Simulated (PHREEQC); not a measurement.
PHREEQC input (ion-association model, phreeqc.dat):

```
SOLUTION 1
  temp 25
  units mol/kgw
  pH 7 charge
  S(6) 0.23
  B 0.00028
END
```

Output:

```
Initial solution 1.

-----------------------------Solution composition------------------------------

	Elements           Molality       Moles

	B                 2.800e-04   2.800e-04
	S(6)              2.300e-01   2.300e-01

----------------------------Description of solution----------------------------

                                       pH  =   0.692      Charge balance
                                       pe  =   4.000
    Specific Conductance (µS/cm,  25°C)  = 79265
                        Density (g/cm³)  =   1.01082
                               Volume (L)  =   1.01163
                        Activity of water  =   0.992
                 Ionic strength (mol/kgw)  =   2.886e-01
                       Mass of water (kg)  =   1.000e+00
                 Total alkalinity (eq/kg)  =  -4.600e-01
                       Temperature (°C)  =  25.00
                  Electrical balance (eq)  =   7.962e-13
 Percent error, 100*(Cat-|An|)/(Cat+|An|)  =   0.00
                               Iterations  =  10
                                  Total H  = 1.114733e+02
                                  Total O  = 5.642706e+01

----------------------------Distribution of species----------------------------

                                               Log       Log       Log    mole V
   Species          Molality    Activity  Molality  Activity     Gamma  cm³/mol

   H+              2.593e-01   2.032e-01    -0.586    -0.692    -0.106      0.00
   OH-             7.296e-14   4.940e-14   -13.137   -13.306    -0.169     -3.32
   H2O             5.551e+01   9.917e-01     1.744    -0.004     0.000     18.07
B             2.800e-04
   H3BO3           2.800e-04   2.992e-04    -3.553    -3.524     0.029     39.23
   H2BO3-          1.154e-12   8.474e-13   -11.938   -12.072    -0.134     (0)
H(0)          5.470e-13
   H2              2.735e-13   2.923e-13   -12.563   -12.534     0.029     28.61
O(0)          0.000e+00
   O2              0.000e+00   0.000e+00   -67.348   -67.319     0.029     30.40
S(6)          2.300e-01
   HSO4-           2.007e-01   1.474e-01    -0.697    -0.831    -0.134     40.73
   SO4-2           2.928e-02   7.461e-03    -1.533    -2.127    -0.594     16.42

------------------------------Saturation indices-------------------------------

  Phase               SI** log IAP   log K(298 K,   1 atm)

  H2(g)            -9.43    -12.53   -3.10  H2
  H2O(g)           -1.51     -0.00    1.50  H2O
  O2(g)           -64.43    -67.32   -2.89  O2

**For a gas, SI = log10(fugacity). Fugacity = pressure * phi / 1 atm.
  For ideal gases, phi = 1.
```

Precipitation was switched off in this run. Species that the database lacks are ignored. Rows of some solids may be left out of the saturation table. The pe isn't typed and stays at its default of 4, so the indices of metals, sulfur and redox gases mean little.
